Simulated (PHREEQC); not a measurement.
# Spent oxide etchant

Make-up at 80 °C: 130 mmol/kgw HF, 19 mmol/kgw (NH4)2SiF6, 1.8 mmol/kgw H3BO3 and 8.3 mmol/kgw HCl. Closed to the air; pH follows from the charge balance.

Computed with PHREEQC (ion-association model, wateq4f.dat).

Q: Give the saturation index SI = log(IAP/K) of Quartz (SiO2), Chalcedony (SiO2), SiO2(a) (SiO2), before anything precipitates. Which could form?

A: Quartz -3.44; Chalcedony -3.72; SiO2(a) -4.41. All of them are undersaturated. (pH 1.93.)

Away from 25 °C the constants follow the database's enthalpies or fits; those with neither stay at their 25 °C values. SiF6-2 is the database's only silicon fluoride. Real BF4- forms and hydrolyses slowly; the run takes it at equilibrium.
